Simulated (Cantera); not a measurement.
Input: 1 mol c-C4F8, 0.1 mol HCl, 3.2 mol H2, equilibrated at 3375 K and 750 Torr.

Cantera equilibrium calculation (NASA polynomials, part measured and part estimated; ideal gas, pure solids and liquids). Candidate condensed phases: C, C6H6, C7H8, C8H18; 118 gas species. The feed counts by its element totals alone. The numbers say what is thermodynamically allowed, not how fast it happens.

Base state: HF 0.779, F 0.131, CF 0.0300, CF2 0.0198, H 0.0131, Cl 0.0111, C3 0.0107, C 0.00120 (mole fractions); condensed: C(graphite).

What changes in the equilibrium state with this change: H2 from 3.2 to 5.3 mol?


```
species             before     after
----------------  --------  --------
HF                   0.779     0.760
H                   0.0131     0.114
H2                0.000885    0.0670
F                    0.131    0.0147
CF2                 0.0198  0.000249
C2H2 (acetylene)  0.000144    0.0109
CF                  0.0300   0.00336
Cl                  0.0111   0.00516
C3                  0.0107    0.0107
CF3                7.66e-5   1.08e-7
C2F2               2.87e-5   3.61e-7
CH2                3.33e-7   2.52e-5
C(graphite), mol      3.26      3.19
```
